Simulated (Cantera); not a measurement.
Input (Python, Cantera):

```python
import numpy as np
import cantera as ct

gas = ct.Solution("gri30.yaml")
gas.TPX = 300, 1700000, {'C2H6': 1, 'O2': 5.47, 'N2': 21.9}
inlet = ct.Reservoir(gas, clone=True)
gas.equilibrate("HP")  # start burning
reactor = ct.IdealGasConstPressureReactor(gas, energy="on", clone=False)
exhaust = ct.Reservoir(gas, clone=True)
tau = [0.2, 0.058, 0.016, 0.0046, 0.0013, 0.00036, 0.0001, 2.8e-05, 8e-06][0]
for a, b in ((inlet, reactor), (reactor, exhaust)):
    ct.MassFlowController(a, b, mdot=lambda t: reactor.mass / tau)
net = ct.ReactorNet([reactor])
show = ['C2H6', 'O2', 'HCN', 'NO', 'H2', 'C2H2', 'NO2']

rows = []
print(f"{'tau/s':>10s}{'T/K':>9s}" + "".join(f"{s:>11s}" for s in show))
for tau in [0.2, 0.058, 0.016, 0.0046, 0.0013, 0.00036, 0.0001, 2.8e-05, 8e-06]:
    net.initial_time = 0.0
    net.advance(30 * tau)
    before = gas.X
    net.advance(40 * tau)
    drift = np.max(np.abs(gas.X - before) / (gas.X + 1e-9))
    rows.append([gas.T, *gas[show].X, drift])
    print(f"{tau:10.3e}{gas.T:9.1f}" + "".join(f"{x:11.3e}" for x in gas[show].X))
```

Output:

```
     tau/s      T/K       C2H6         O2        HCN         NO         H2       C2H2        NO2
 2.000e-01   1716.8  3.527e-07  6.823e-02  1.098e-09  9.298e-06  4.561e-06  1.207e-06  8.492e-08
 5.800e-02   1715.8  1.015e-06  6.827e-02  1.620e-09  5.290e-06  8.606e-06  2.981e-06  6.613e-08
 1.600e-02   1713.4  2.821e-06  6.839e-02  3.054e-09  4.140e-06  1.905e-05  6.433e-06  7.886e-08
 4.600e-03   1708.0  7.397e-06  6.870e-02  6.202e-09  3.799e-06  4.359e-05  1.200e-05  1.060e-07
 1.300e-03   1693.9  2.050e-05  6.958e-02  1.143e-08  3.082e-06  1.068e-04  2.078e-05  1.153e-07
 3.600e-04   1634.9  8.814e-05  7.361e-02  1.409e-08  1.145e-06  3.553e-04  3.738e-05  7.111e-08
 1.000e-04    300.0  3.525e-02  1.928e-01  1.886e-22  4.174e-23  2.202e-17  1.581e-18  1.195e-20
 2.800e-05    300.0  3.525e-02  1.928e-01  9.409e-26  2.083e-26  1.099e-20  7.891e-22  5.964e-24
 8.000e-06    300.0  3.525e-02  1.928e-01  5.943e-27  1.316e-27  6.940e-22  4.984e-23  3.767e-25
```

Cantera simulation using GRI-Mech 3.0 (53 species, 325 reactions); the numbers are that mechanism's predictions, not measurements. The pressure lies above the range GRI-Mech 3.0 was tuned for (to about 10 atm).
